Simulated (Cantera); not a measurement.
Cantera with NASA thermochemical tables; ideal gases at 1 bar, condensed phases pure. Values are per mole of reaction as written; species without (g) are pure solids or liquids, kept so even where they would boil at 1 bar.

SiC → C + Si(g)

```tsv
T (K)	ΔH° (kJ)	ΔS° (J/K)	ΔG° (kJ)	log10 K
300	___	___	___	___
800	522.0	155.3	397.7	-25.97
875	521.6	154.8	386.1	-23.05
950	___	___	___	___
1025	___	___	___	___
1100	520.2	153.5	351.4	-16.69
1175	519.8	153.0	340.0	-15.11
```

Question: Complete the blanks.

Answer: 
- 300, ΔH° (kJ): 523.2
- 300, ΔS° (J/K): 157.1
- 300, ΔG° (kJ): 476.1
- 300, log10 K: -82.89
- 950, ΔH° (kJ): 521.1
- 950, ΔS° (J/K): 154.3
- 950, ΔG° (kJ): 374.5
- 950, log10 K: -20.59
- 1025, ΔH° (kJ): 520.7
- 1025, ΔS° (J/K): 153.9
- 1025, ΔG° (kJ): 363.0
- 1025, log10 K: -18.50
